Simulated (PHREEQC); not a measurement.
Part of a PHREEQC output (ion-association model, phreeqc.dat) (species under 1e-09 mol/kgw left out):

```
Initial solution 1.

-----------------------------Solution composition------------------------------

	Elements           Molality       Moles

	Ca                7.570e-03   7.570e-03
	Cl                1.190e-02   1.190e-02
	K                 4.990e-04   4.990e-04
	Mg                2.450e-03   2.450e-03
	Mn(2)             2.450e-05   2.450e-05
	Na                3.010e-02   3.010e-02
	S(6)              1.220e-02   1.220e-02
	Si                1.120e-05   1.120e-05

----------------------------Description of solution----------------------------

                                       pH  =   2.280
                                       pe  =  10.300
    Specific Conductance (µS/cm,  20°C)  = 5018
                        Density (g/cm³)  =   1.00064
                               Volume (L)  =   1.00204
                        Activity of water  =   0.999
                 Ionic strength (mol/kgw)  =   5.603e-02
                       Mass of water (kg)  =   1.000e+00
                 Total alkalinity (eq/kg)  =  -8.144e-03
                       Temperature (°C)  =  20.00
                  Electrical balance (eq)  =   2.253e-02
 Percent error, 100*(Cat-|An|)/(Cat+|An|)  =  27.70
                               Iterations  =   4
                                  Total H  = 1.110206e+02
                                  Total O  = 5.555506e+01

----------------------------Distribution of species----------------------------

                                               Log       Log       Log    mole V
   Species          Molality    Activity  Molality  Activity     Gamma  cm³/mol

   H+              6.173e-03   5.248e-03    -2.210    -2.280    -0.070      0.00
   H2O             5.551e+01   9.988e-01     1.744    -0.001     0.000     18.05
Ca            7.570e-03
   Ca+2            5.936e-03   2.739e-03    -2.227    -2.562    -0.336    -17.68
   CaSO4           1.572e-03   1.592e-03    -2.804    -2.798     0.006      7.30
   CaHSO4+         6.284e-05   5.127e-05    -4.202    -4.290    -0.088     (0)
Cl            1.190e-02
   Cl-             1.190e-02   9.618e-03    -1.924    -2.017    -0.092     18.09
   MnCl+           4.319e-07   3.541e-07    -6.365    -6.451    -0.086     -4.32
   MnCl2           1.467e-09   1.487e-09    -8.833    -8.828     0.006     92.48
K             4.990e-04
   K+              4.886e-04   3.941e-04    -3.311    -3.404    -0.093      9.00
   KSO4-           1.045e-05   8.603e-06    -4.981    -5.065    -0.084     34.15
Mg            2.450e-03
   Mg+2            1.847e-03   8.750e-04    -2.734    -3.058    -0.324    -21.12
   MgSO4           6.031e-04   6.109e-04    -3.220    -3.214     0.006      5.63
Mn(2)         2.450e-05
   Mn+2            1.918e-05   9.037e-06    -4.717    -5.044    -0.327    -18.75
   MnSO4           4.888e-06   4.952e-06    -5.311    -5.305     0.006     24.92
   MnCl+           4.319e-07   3.541e-07    -6.365    -6.451    -0.086     -4.32
   MnCl2           1.467e-09   1.487e-09    -8.833    -8.828     0.006     92.48
Na            3.010e-02
   Na+             2.961e-02   2.427e-02    -1.528    -1.615    -0.086     -1.47
   NaSO4-          4.857e-04   4.000e-04    -3.314    -3.398    -0.084     15.67
S(6)          1.220e-02
   SO4-2           7.554e-03   3.395e-03    -2.122    -2.469    -0.347     14.54
   HSO4-           1.908e-03   1.557e-03    -2.719    -2.808    -0.088     40.09
   CaSO4           1.572e-03   1.592e-03    -2.804    -2.798     0.006      7.30
   MgSO4           6.031e-04   6.109e-04    -3.220    -3.214     0.006      5.63
   NaSO4-          4.857e-04   4.000e-04    -3.314    -3.398    -0.084     15.67
   CaHSO4+         6.284e-05   5.127e-05    -4.202    -4.290    -0.088     (0)
   KSO4-           1.045e-05   8.603e-06    -4.981    -5.065    -0.084     34.15
   MnSO4           4.888e-06   4.952e-06    -5.311    -5.305     0.006     24.92
Si            1.120e-05
   H4SiO4          1.120e-05   1.135e-05    -4.951    -4.945     0.006     52.53

------------------------------Saturation indices-------------------------------

  Phase               SI** log IAP   log K(293 K,   1 atm)

  Chalcedony       -1.33     -4.94   -3.61  SiO2
  Chrysotile      -38.22     -5.38   32.83  Mg3Si2O5(OH)4
  Gypsum           -0.45     -5.03   -4.58  CaSO4:2H2O
  H2(g)           -25.20    -28.29   -3.09  H2
  H2O(g)           -1.63     -0.00    1.63  H2O
  Halite           -5.20     -3.63    1.57  NaCl
  Hausmannite     -38.58     23.71   62.29  Mn3O4
  Manganite       -13.24     12.10   25.34  MnOOH
  O2(g)           -34.59    -37.45   -2.85  O2
  Pyrochroite     -15.68     -0.48   15.20  Mn(OH)2
  Pyrolusite      -17.52     24.67   42.19  MnO2:H2O
  Quartz           -0.89     -4.94   -4.06  SiO2
  Sepiolite       -27.73    -11.83   15.89  Mg2Si3O7.5OH:3H2O
  Sepiolite(d)    -30.49    -11.83   18.66  Mg2Si3O7.5OH:3H2O
  SiO2(a)          -2.19     -4.94   -2.75  SiO2
  Sylvite          -6.30     -5.42    0.87  KCl
  Talc            -37.25    -15.27   21.98  Mg3Si4O10(OH)2

**For a gas, SI = log10(fugacity). Fugacity = pressure * phi / 1 atm.
  For ideal gases, phi = 1.
```

**Question.** What share of the Mn does its main species hold, and what mean charge does dissolved Mn carry?

**Answer.** Mn+2 holds 78 % of the Mn; over all its species the charge per Mn is 1.58.

This is a speciation only: nothing precipitates in the calculation. Rows of some solids may be left out of the saturation table.
